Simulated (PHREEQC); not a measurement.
Solution (25 °C): 0.0067 mol CuCl2, 0.17 mol HCl and 0.0012 mol FeCl3 per kg of water. It is in equilibrium with CO2 at log p = -3.4 (atm). Otherwise closed; pH follows from the charge balance.

Computed with PHREEQC (ion-association model, wateq4f.dat).

Problem. Give the saturation index SI = log(IAP/K) of Goethite (FeOOH), Hematite (Fe2O3), before anything precipitates. Which could form?

Solution. Goethite -0.71; Hematite +0.60. Supersaturated: Hematite. (pH 0.87.)
